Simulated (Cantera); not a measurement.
Feed: 1 mol SiC, 0.36 mol CO2, 16 mol N2, held at 0.560 bar.

Equilibrium computed with Cantera from the NASA thermochemical tables; the gas is ideal and each condensed phase is pure. Candidate condensed phases: C, Si, SiC, SiO2, Si2N2O, Si3N4; 34 gas species. N2 is the only nitrogen source here; it is nearly inert below about 1500 K, so the nitride shown seldom forms there in practice. Mutual solubility and eutectic melting of coexisting phases are not modelled. The tables hold silica as quartz up to 1696 K and as liquid above; real silica turns to tridymite and cristobalite and melts near 1996 K. Kinetics and transport are ignored.

Which condensed phases are stable at each of these points (T (K)): 973, 1073, 1173, 1273, 1373, 1473, 1573, 1673, 1773, 1873, 1973, 2073, 2173, 2273?


```csv
T (K),condensed phases,Si condensed (%)
973,C(graphite) + SiO2(β-quartz) + Si2N2O(s),100.0
1073,C(graphite) + SiO2(β-quartz) + Si2N2O(s),100.0
1173,C(graphite) + SiO2(β-quartz) + Si2N2O(s),100.0
1273,C(graphite) + Si2N2O(s),100.0
1373,C(graphite) + Si2N2O(s),100.0
1473,C(graphite) + Si2N2O(s),100.0
1573,C(graphite) + Si2N2O(s),100.0
1673,C(graphite) + Si2N2O(s),100.0
1773,SiC(s) + Si2N2O(s),99.7
1873,SiC(s) + Si2N2O(s),98.0
1973,SiC(s) + Si2N2O(s),89.2
2073,SiC(s),81.9
2173,SiC(s),81.7
2273,SiC(s),81.0
```

From 973 K to 1173 K the condensed part is C(graphite) + SiO2(β-quartz) + Si2N2O(s). From 1273 K to 1673 K the condensed part is C(graphite) + Si2N2O(s). From 1773 K to 1973 K the condensed part is SiC(s) + Si2N2O(s). From 2073 K to 2273 K the condensed part is SiC(s).
